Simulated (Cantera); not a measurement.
A perfectly stirred reactor is fed with 2.76 % C2H4, 16.2 % O2, 81.0 % N2, at 130000 Pa; it is adiabatic with a 675 K inlet, and is followed from long to short residence time, starting on the burning branch (τ in s: 0.031, 0.019, 0.011, 0.0064, 0.0038, 0.0022, 0.0013, 0.00077, 0.00046, 0.00027, 0.00016, 9.3e-05).

Detailed kinetics in Cantera: GRI-Mech 3.0 (53 species, 325 reactions). GRI-Mech 3.0 was tuned for natural gas; its chemistry of ethylene as a main component is partial and can be far from experiment.

x: mole fraction; the columns are a selection and need not sum to one.

```csv
τ (s),T (K),x C2H4,x O2,x CH2CO,x C2H2,x HO2,x NO,x HCN
0.031,1691,9.90e-6,0.0794,6.56e-6,___,3.26e-6,1.28e-5,3.56e-9
0.019,1687,1.29e-5,0.0794,8.82e-6,___,4.33e-6,1.14e-5,3.95e-9
0.011,1681,1.74e-5,0.0796,1.21e-5,___,5.91e-6,9.91e-6,4.49e-9
0.0064,1672,2.33e-5,0.0797,1.65e-5,___,7.97e-6,8.61e-6,5.36e-9
0.0038,1661,3.12e-5,0.0800,2.20e-5,___,1.05e-5,7.63e-6,6.83e-9
0.0022,1646,4.28e-5,0.0804,2.95e-5,___,1.39e-5,6.87e-6,9.54e-9
0.0013,1627,5.95e-5,0.0811,3.91e-5,___,1.81e-5,6.30e-6,1.40e-8
0.00077,1602,8.55e-5,0.0821,5.21e-5,___,2.35e-5,5.69e-6,2.13e-8
0.00046,1570,0.000129,0.0835,7.07e-5,___,3.07e-5,4.85e-6,3.25e-8
0.00027,1528,0.000215,0.0859,0.000102,___,4.21e-5,3.60e-6,5.03e-8
0.00016,1471,0.000427,0.0900,0.000168,___,6.38e-5,2.01e-6,7.64e-8
9.3e-5,675,0.0276,0.162,<1e-12,<1e-12,<1e-12,<1e-12,<1e-12
```

Question: Fill in the missing entries.

Answer: 
- 0.031, x C2H2: 1.91e-6
- 0.019, x C2H2: 2.15e-6
- 0.011, x C2H2: 2.45e-6
- 0.0064, x C2H2: 2.79e-6
- 0.0038, x C2H2: 3.18e-6
- 0.0022, x C2H2: 3.72e-6
- 0.0013, x C2H2: 4.44e-6
- 0.00077, x C2H2: 5.52e-6
- 0.00046, x C2H2: 7.27e-6
- 0.00027, x C2H2: 1.08e-5
- 0.00016, x C2H2: 1.99e-5
